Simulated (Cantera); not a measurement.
Charge: 1 mol CHF3, 9.8 mol H2, at 2.90e-5 bar.

Method: chemical equilibrium by Gibbs-energy minimisation in Cantera with the NASA 1993 tables (ideal gas, pure condensed phases). Candidate condensed phases: C, C6H6, C7H8, C8H18; 95 gas species. The numbers say what is thermodynamically allowed, not how fast it happens. All values below are at 1875 K.

Base state: H2 0.659, HF 0.242, H 0.0988, C2H2 (acetylene) 0.000209 (mole fractions); condensed: C(graphite).

Question: What changes in the equilibrium state with this change: pressure from 2.90e-5 bar to 0.260 bar?

Answer: 
```tsv
species	before	after
H2	0.659	0.744
HF	0.242	0.254
H	0.0988	0.00111
CH4	7.64e-9	8.73e-5
C2H2 (acetylene)	0.000209	0.000236
C(graphite), mol	0.995	0.993
```
